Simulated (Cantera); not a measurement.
An adiabatic, constant-pressure homogeneous reactor starts with C2H4 : O2 : N2 = 1 : 2.5 : 9.4 (molar parts), equivalence ratio 1.2, at 1250 K and 100000 Pa.

Cantera simulation using GRI-Mech 3.0 (53 species, 325 reactions); the numbers are that mechanism's predictions, not measurements. GRI-Mech 3.0 was tuned for natural gas; its chemistry of ethylene as a main component is partial and can be far from experiment.

**Question.** Predict: time of steepest temperature rise; temperature at 2.00 s; equilibrium temperature; x(O2) at 2.00 s; x(NO2) at 2.00 s; x(HO2) at 2.00 s.

**Answer.** 
* **time of steepest temperature rise**: 0.191 ms
* **temperature at 2.00 s**: 2769 K
* **equilibrium temperature**: 2769 K
* **x(O2) at 2.00 s**: 0.00958 (gas-phase equilibrium 0.00958)
* **x(NO2) at 2.00 s**: 1.03e-6 (gas-phase equilibrium 1.03e-6)
* **x(HO2) at 2.00 s**: 2.78e-6 (gas-phase equilibrium 2.78e-6)
